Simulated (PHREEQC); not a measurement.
PHREEQC input (ion-association model, phreeqc.dat):

```
SOLUTION 1
  temp 42
  units mol/kgw
  pH 7 charge
  F 0.3
  N(-3) 0.02
  Si 8.4e-05
END
```

Output (species under 1e-12 mol/kgw left out):

```
Initial solution 1.

-----------------------------Solution composition------------------------------

	Elements           Molality       Moles

	F                 3.000e-01   3.000e-01
	N(-3)             2.000e-02   2.000e-02
	Si                8.400e-05   8.400e-05

----------------------------Description of solution----------------------------

                                       pH  =   2.008      Charge balance
                                       pe  =   4.000
    Specific Conductance (µS/cm,  42°C)  = 7867
                        Density (g/cm³)  =   0.99375
                               Volume (L)  =   1.01267
                        Activity of water  =   0.995
                 Ionic strength (mol/kgw)  =   3.137e-02
                       Mass of water (kg)  =   1.000e+00
                 Total alkalinity (eq/kg)  =  -2.800e-01
                       Temperature (°C)  =  42.00
                  Electrical balance (eq)  =  -9.460e-18
 Percent error, 100*(Cat-|An|)/(Cat+|An|)  =  -0.00
                               Iterations  =  17
                                  Total H  = 1.113721e+02
                                  Total O  = 5.550622e+01

----------------------------Distribution of species----------------------------

                                               Log       Log       Log    mole V
   Species          Molality    Activity  Molality  Activity     Gamma  cm³/mol

   H+              1.129e-02   9.807e-03    -1.947    -2.008    -0.061      0.00
   OH-             4.041e-12   3.382e-12   -11.393   -11.471    -0.077     -3.58
   H2O             5.551e+01   9.946e-01     1.744    -0.002     0.000     18.17
F             3.000e-01
   HF              2.523e-01   2.541e-01    -0.598    -0.595     0.003     13.12
   HF2-            1.607e-02   1.355e-02    -1.794    -1.868    -0.074     22.70
   F-              1.505e-02   1.259e-02    -1.823    -1.900    -0.077     -1.20
   SiF6-2          8.400e-05   4.326e-05    -4.076    -4.364    -0.288     43.75
N(-3)         2.000e-02
   NH4+            2.000e-02   1.659e-02    -1.699    -1.780    -0.081     18.39
   NH3             2.972e-09   2.994e-09    -8.527    -8.524     0.003     24.83
Si            8.400e-05
   SiF6-2          8.400e-05   4.326e-05    -4.076    -4.364    -0.288     43.75

------------------------------Saturation indices-------------------------------

  Phase               SI** log IAP   log K(315 K,   1 atm)

  Chalcedony      -11.11    -14.47   -3.36  SiO2
  H2(g)           -12.11    -15.24   -3.13  H2
  H2O(g)           -1.09     -0.00    1.09  H2O
  NH3(g)           -9.99     -8.52    1.46  NH3
  O2(g)           -53.73    -56.72   -2.99  O2
  Quartz          -10.73    -14.47   -3.74  SiO2
  SiO2(a)         -11.89    -14.47   -2.58  SiO2

**For a gas, SI = log10(fugacity). Fugacity = pressure * phi / 1 atm.
  For ideal gases, phi = 1.
```

Precipitation was switched off in this run. Constants without temperature data keep their 25 °C values here. SiF6-2 is the database's only silicon fluoride. Rows of some solids may be left out of the saturation table. The pe isn't typed and stays at its default of 4, so the indices of metals, sulfur and redox gases mean little. The printed conductance leaves out ions that have no diffusion coefficient in the database. Solids whose constants lack an enthalpy keep their 25 °C log K in the table.
